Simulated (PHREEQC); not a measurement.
Dissolve 1.3 mmol/kgw FeCl3, 1.4 mmol/kgw CuCl2, 0.14 mmol/kgw HCl and 0.061 mmol/kgw KCl at 20 °C. Closed to the air; pH follows from the charge balance.

The numbers come from PHREEQC with the ion-association model, wateq4f.dat.

**Question.** Give the saturation index SI = log(IAP/K) of Hematite (Fe2O3), Fe(OH)3(a) (Fe(OH)3), Cu(OH)2 (Cu(OH)2), Tenorite (CuO), before anything precipitates. Which could form?

**Answer.** Hematite +13.42; Fe(OH)3(a) +0.01; Cu(OH)2 -5.99; Tenorite -4.97. Supersaturated: Hematite, Fe(OH)3(a). (pH 2.94.)

A positive SI says that a solid can form, not how fast.
